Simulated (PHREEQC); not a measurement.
Part of a PHREEQC output (ion-association model, phreeqc.dat) (species under 1e-09 mol/kgw left out):

```
Initial solution 1.

-----------------------------Solution composition------------------------------

	Elements           Molality       Moles

	Cu(2)             4.650e-03   4.650e-03
	N(5)              9.300e-03   9.300e-03
	Na                7.000e-05   7.000e-05
	S(6)              2.503e-02   2.503e-02

----------------------------Description of solution----------------------------

                                       pH  =   1.516      Charge balance
                                       pe  =   4.000
    Specific Conductance (µS/cm,  25°C)  = 13497
                        Density (g/cm³)  =   1.00389
                               Volume (L)  =   0.99944
                        Activity of water  =   0.999
                 Ionic strength (mol/kgw)  =   5.569e-02
                       Mass of water (kg)  =   1.000e+00
                 Total alkalinity (eq/kg)  =  -5.000e-02
                       Temperature (°C)  =  25.00
                           Pressure (atm)  = 100.00
                  Electrical balance (eq)  =   3.077e-15
 Percent error, 100*(Cat-|An|)/(Cat+|An|)  =   0.00
                               Iterations  =   9
                                  Total H  = 1.110624e+02
                                  Total O  = 5.563426e+01

----------------------------Distribution of species----------------------------

                                               Log       Log       Log    mole V
   Species          Molality    Activity  Molality  Activity     Gamma  cm³/mol

   H+              3.585e-02   3.047e-02    -1.446    -1.516    -0.071      0.00
   H2O             5.551e+01   9.987e-01     1.744    -0.001     0.000     17.99
Cu(2)         4.650e-03
   Cu+2            3.387e-03   1.595e-03    -2.470    -2.797    -0.327    -25.19
   CuSO4           1.263e-03   1.279e-03    -2.899    -2.893     0.006     13.09
N(5)          9.300e-03
   NO3-            9.300e-03   7.435e-03    -2.032    -2.129    -0.097     29.56
Na            7.000e-05
   Na+             6.853e-05   5.616e-05    -4.164    -4.251    -0.086     -0.88
   NaSO4-          1.471e-06   1.211e-06    -5.832    -5.917    -0.084     14.91
S(6)          2.503e-02
   HSO4-           1.415e-02   1.155e-02    -1.849    -1.938    -0.088     40.25
   SO4-2           9.616e-03   4.320e-03    -2.017    -2.365    -0.348     14.82
   CuSO4           1.263e-03   1.279e-03    -2.899    -2.893     0.006     13.09
   NaSO4-          1.471e-06   1.211e-06    -5.832    -5.917    -0.084     14.91

------------------------------Saturation indices-------------------------------

  Phase               SI** log IAP   log K(298 K, 100 atm)

  H2(g)           -11.08    -14.23   -3.15  H2
  H2O(g)           -1.47     -0.00    1.47  H2O
  O2(g)           -61.06    -64.01   -2.95  O2

**For a gas, SI = log10(fugacity). Fugacity = pressure * phi / 1 atm.
  For ideal gases, phi = 1.
```

Question: What share of the S does its main species hold, and what mean charge does dissolved S carry?

Answer: HSO4- holds 57 % of the S; over all its species the charge per S is -1.33.

This is a speciation only: nothing precipitates in the calculation. Under pressure, the constants of complexes without a molar volume in the database are unreliable. Rows of some solids may be left out of the saturation table. The pe isn't typed and stays at its default of 4, so the indices of metals, sulfur and redox gases mean little. Solids without a molar volume get a wrong pressure term in the table.
